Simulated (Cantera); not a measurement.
Cantera run:

```python
import numpy as np
import cantera as ct

gas_names = """
    N NbO2 NO N2O
""".split()
cond_names = """
    NbO(s) NbO(L) Nb2O5(s) Nb2O5(L) NbO2(I) NbO2(II) NbO2(III) NbO2(L)
""".split()


def load(file, names, dense=False):
    # The tables refer to 1 bar. Condensed volumes are neglected.
    table = {s.name: s for s in ct.Species.list_from_file(file)}
    out = []
    for n in names:
        d = dict(table[n].input_data)
        d["thermo"] = dict(d["thermo"], **{"reference-pressure": 1e5})
        if dense:
            d["equation-of-state"] = {"model": "constant-volume", "density": "1e6 g/cm^3"}
        out.append(ct.Species.from_dict(d))
    return out


species = {s.name: s for s in load("nasa_gas.yaml", gas_names) + load("nasa_condensed.yaml", cond_names)}
# Each term lists the table entries of one substance; the one whose range holds T is used.
reactions = {
    'N(g) + NbO2(g) = NbO + NO(g)':
        [(-1, ['N']), (-1, ['NbO2']), (1, ['NbO(s)', 'NbO(L)']), (1, ['NO'])],
    'N2O(g) + Nb2O5 = 2 NO(g) + 2 NbO2':
        [(-1, ['N2O']), (-1, ['Nb2O5(s)', 'Nb2O5(L)']), (2, ['NO']), (2, ['NbO2(I)', 'NbO2(II)', 'NbO2(III)', 'NbO2(L)'])],
}


def pick(names, T):
    return next(species[n] for n in names if species[n].thermo.min_temp <= T <= species[n].thermo.max_temp)


results = []
for label, terms in reactions.items():
    print(label)
    print("     T/K   dH/kJ  dS/(J/K)   dG/kJ   log10 K")
    for T in [300, 900, 950, 1000, 1050, 1100, 1150, 1200]:
        used = [(nu, pick(names, T)) for nu, names in terms]
        dH = sum(nu * s.thermo.h(T) for nu, s in used) / 1e6
        dS = sum(nu * s.thermo.s(T) for nu, s in used) / 1e3
        dG = dH - T * dS / 1e3
        logK = -dG * 1e6 / (ct.gas_constant * T * np.log(10))
        results.append((label, T, dH, dS, dG, logK, [s.name for _, s in used]))
        print(f"{T:8g} {dH:8.1f} {dS:8.1f} {dG:8.1f} {logK:8.2f}")
```

Result:

```
N(g) + NbO2(g) = NbO + NO(g)
     T/K   dH/kJ  dS/(J/K)   dG/kJ   log10 K
     300   -601.1   -169.4   -550.2    95.80
     900   -597.4   -162.9   -450.8    26.16
     950   -597.0   -162.4   -442.7    24.34
    1000   -596.6   -162.0   -434.6    22.70
    1050   -596.1   -161.5   -426.5    21.22
    1100   -595.6   -161.1   -418.4    19.87
    1150   -595.1   -160.6   -410.4    18.64
    1200   -594.6   -160.2   -402.4    17.51
N2O(g) + Nb2O5 = 2 NO(g) + 2 NbO2
     T/K   dH/kJ  dS/(J/K)   dG/kJ   log10 K
     300    410.6    173.1    358.6   -62.44
     900    410.4    172.8    254.8   -14.79
     950    410.8    173.3    246.2   -13.54
    1000    411.4    173.9    237.5   -12.41
    1050    412.1    174.6    228.8   -11.38
    1100    419.8    181.6    220.0   -10.45
    1150    420.8    182.6    210.9    -9.58
    1200    421.8    183.4    201.7    -8.78
```

Cantera with NASA thermochemical tables; ideal gases at 1 bar, condensed phases pure. NbO: taken at fixed stoichiometry. Condensed species are held in their standard states even where they would react or evaporate.
